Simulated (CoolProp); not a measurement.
A single-stage vapour-compression cycle with the fluid: evaporating at 302.15 K (dew point), condensing at 355.15 K (bubble point), superheat 2 K, subcooling 2 K, compressor efficiency 0.75, no pressure losses. The same conditions are run with several fluids, on thermodynamics alone (safety and materials aside).

Computed with CoolProp (reference Helmholtz-energy equation of state of each fluid (1-butene: Lemmon 2005; chlorine: Thol 2021; isohexane: Lemmon 2006; propyne: Polt 1992; dimethyl ether: Wu 2011; cis-2-butene: Lemmon 2005)). The equations of Platzer and Polt are older, rougher fits.

```json
[
 {"fluid": "1-butene", "cooling COP": "3.21", "pressure ratio": "3.72", "discharge temperature (K)": "362.1", "refrigerating effect (kJ/kg)": "232", "volumetric capacity (kJ/m³)": "1900"},
 {"fluid": "chlorine", "cooling COP": "3.36", "pressure ratio": "3.25", "discharge temperature (K)": "431.7", "refrigerating effect (kJ/kg)": "192", "volumetric capacity (kJ/m³)": "5230"},
 {"fluid": "isohexane", "cooling COP": "3.33", "pressure ratio": "5.81", "discharge temperature (K)": "355.2", "refrigerating effect (kJ/kg)": "226", "volumetric capacity (kJ/m³)": "262"},
 {"fluid": "propyne", "cooling COP": "3.29", "pressure ratio": "3.58", "discharge temperature (K)": "381.5", "refrigerating effect (kJ/kg)": "326", "volumetric capacity (kJ/m³)": "3810"},
 {"fluid": "dimethyl ether", "cooling COP": "3.19", "pressure ratio": "3.51", "discharge temperature (K)": "375.4", "refrigerating effect (kJ/kg)": "262", "volumetric capacity (kJ/m³)": "3610"},
 {"fluid": "cis-2-butene", "cooling COP": "3.38", "pressure ratio": "4.01", "discharge temperature (K)": "366.3", "refrigerating effect (kJ/kg)": "269", "volumetric capacity (kJ/m³)": "1560"}
]
```

The compression ends wet for: isohexane.
